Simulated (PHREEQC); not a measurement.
PHREEQC input (ion-association model, phreeqc.dat):

```
SOLUTION 1
  temp 51
  units mol/kgw
  pH 7 charge
  Cl 0.1422
  N(-3) 0.0022
  F 0.0079
  Na 0.0079
  Li 0.14
END
```

Output (species under 1e-12 mol/kgw left out):

```
Initial solution 1.

-----------------------------Solution composition------------------------------

	Elements           Molality       Moles

	Cl                1.422e-01   1.422e-01
	F                 7.900e-03   7.900e-03
	Li                1.400e-01   1.400e-01
	N(-3)             2.200e-03   2.200e-03
	Na                7.900e-03   7.900e-03

----------------------------Description of solution----------------------------

                                       pH  =   6.258      Charge balance
                                       pe  =   4.000
    Specific Conductance (µS/cm,  51°C)  = 22859
                        Density (g/cm³)  =   0.99147
                               Volume (L)  =   1.01504
                        Activity of water  =   0.995
                 Ionic strength (mol/kgw)  =   1.501e-01
                       Mass of water (kg)  =   1.000e+00
                 Total alkalinity (eq/kg)  =  -1.857e-18
                       Temperature (°C)  =  51.00
                  Electrical balance (eq)  =  -5.230e-17
 Percent error, 100*(Cat-|An|)/(Cat+|An|)  =  -0.00
                               Iterations  =   5
                                  Total H  = 1.110212e+02
                                  Total O  = 5.550622e+01

----------------------------Distribution of species----------------------------

                                               Log       Log       Log    mole V
   Species          Molality    Activity  Molality  Activity     Gamma  cm³/mol

   H+              6.886e-07   5.520e-07    -6.162    -6.258    -0.096      0.00
   OH-             1.455e-07   1.047e-07    -6.837    -6.980    -0.143     -3.22
   H2O             5.551e+01   9.949e-01     1.744    -0.002     0.000     18.24
Cl            1.422e-01
   Cl-             1.422e-01   1.033e-01    -0.847    -0.986    -0.139     18.63
F             7.900e-03
   F-              7.873e-03   5.665e-03    -2.104    -2.247    -0.143     -1.11
   NaF             1.867e-05   1.932e-05    -4.729    -4.714     0.015      7.98
   HF              7.404e-06   7.664e-06    -5.131    -5.116     0.015     13.36
   HF2-            2.519e-07   1.887e-07    -6.599    -6.724    -0.125     23.05
Li            1.400e-01
   Li+             1.400e-01   1.069e-01    -0.854    -0.971    -0.117     -1.60
N(-3)         2.200e-03
   NH4+            2.192e-03   1.527e-03    -2.659    -2.816    -0.157     18.59
   NH3             8.199e-06   8.487e-06    -5.086    -5.071     0.015     24.87
Na            7.900e-03
   Na+             7.881e-03   5.928e-03    -2.103    -2.227    -0.124     -0.06
   NaF             1.867e-05   1.932e-05    -4.729    -4.714     0.015      7.98

------------------------------Saturation indices-------------------------------

  Phase               SI** log IAP   log K(324 K,   1 atm)

  H2(g)           -20.63    -23.77   -3.14  H2
  H2O(g)           -0.90     -0.00    0.89  H2O
  Halite           -4.80     -3.21    1.59  NaCl
  NH3(g)           -6.38     -5.07    1.31  NH3
  O2(g)           -34.09    -37.13   -3.03  O2

**For a gas, SI = log10(fugacity). Fugacity = pressure * phi / 1 atm.
  For ideal gases, phi = 1.
```

This is a speciation only: nothing precipitates in the calculation. Species that the database lacks are ignored. Constants without temperature data keep their 25 °C values here. Rows of some solids may be left out of the saturation table. The pe isn't typed and stays at its default of 4, so the indices of metals, sulfur and redox gases mean little. Solids whose constants lack an enthalpy keep their 25 °C log K in the table.
